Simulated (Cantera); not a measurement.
An adiabatic, constant-pressure homogeneous reactor starts with CH3OH : O2 : N2 = 1 : 2.38 : 8.95 (molar parts), at 1700 K and 12000 Torr. Integrator tolerance rtol = 1e-08.

Cantera simulation using GRI-Mech 3.0 (53 species, 325 reactions); the numbers are that mechanism's predictions, not measurements. GRI-Mech 3.0 was tuned for natural gas; its chemistry of methanol as a main component is partial and can be far from experiment. The pressure lies above the range GRI-Mech 3.0 was tuned for (to about 10 atm).

**Question.** What does this change do: pressure from 12000 Torr to 5400 Torr?

**Answer.** 
```tsv
quantity	before	after
time of steepest temperature rise	5.25 µs	10.1 µs
temperature at 0.400 s	2781 K	2746 K
equilibrium temperature	2781 K	2746 K
x(CH3OH) at 0.400 s	<1e-12 (gas-phase equilibrium <1e-12)	<1e-12 (gas-phase equilibrium <1e-12)
x(O2) at 0.400 s	0.0603 (gas-phase equilibrium 0.0603)	0.0612 (gas-phase equilibrium 0.0612)
x(H2O2) at 0.400 s	1.71e-6 (gas-phase equilibrium 1.71e-6)	1.07e-6 (gas-phase equilibrium 1.07e-6)
x(CH2CO) at 0.400 s	<1e-12 (gas-phase equilibrium <1e-12)	<1e-12 (gas-phase equilibrium <1e-12)
x(O) at 0.400 s	0.00311 (gas-phase equilibrium 0.00311)	0.00406 (gas-phase equilibrium 0.00406)
```

**Question.** What does this change do: constant volume in place of constant pressure?

**Answer.** 
| quantity | before | after |
|---|---|---|
| time of steepest temperature rise | 5.25 µs | 4.48 µs |
| temperature at 0.400 s | 2781 K | 2973 K |
| equilibrium temperature | 2781 K | 2973 K |
| x(CH3OH) at 0.400 s | <1e-12 (gas-phase equilibrium <1e-12) | <1e-12 (gas-phase equilibrium <1e-12) |
| x(O2) at 0.400 s | 0.0603 (gas-phase equilibrium 0.0603) | 0.0588 (gas-phase equilibrium 0.0588) |
| x(H2O2) at 0.400 s | 1.71e-6 (gas-phase equilibrium 1.71e-6) | 3.05e-6 (gas-phase equilibrium 3.05e-6) |
| x(CH2CO) at 0.400 s | <1e-12 (gas-phase equilibrium <1e-12) | <1e-12 (gas-phase equilibrium <1e-12) |
| x(O) at 0.400 s | 0.00311 (gas-phase equilibrium 0.00311) | 0.00462 (gas-phase equilibrium 0.00462) |
Above 3000 K some thermodynamic fits are extrapolated.

**Question.** What does this change do: initial temperature 1700 to 1223 K?

**Answer.** 
| quantity | before | after |
|---|---|---|
| time of steepest temperature rise | 5.25 µs | 0.817 ms |
| temperature at 0.400 s | 2781 K | 2467 K |
| equilibrium temperature | 2781 K | 2467 K |
| x(CH3OH) at 0.400 s | <1e-12 (gas-phase equilibrium <1e-12) | <1e-12 (gas-phase equilibrium <1e-12) |
| x(O2) at 0.400 s | 0.0603 (gas-phase equilibrium 0.0603) | 0.0625 (gas-phase equilibrium 0.0625) |
| x(H2O2) at 0.400 s | 1.71e-6 (gas-phase equilibrium 1.71e-6) | 9.93e-7 (gas-phase equilibrium 9.93e-7) |
| x(CH2CO) at 0.400 s | <1e-12 (gas-phase equilibrium <1e-12) | <1e-12 (gas-phase equilibrium <1e-12) |
| x(O) at 0.400 s | 0.00311 (gas-phase equilibrium 0.00311) | 0.000771 (gas-phase equilibrium 0.000771) |
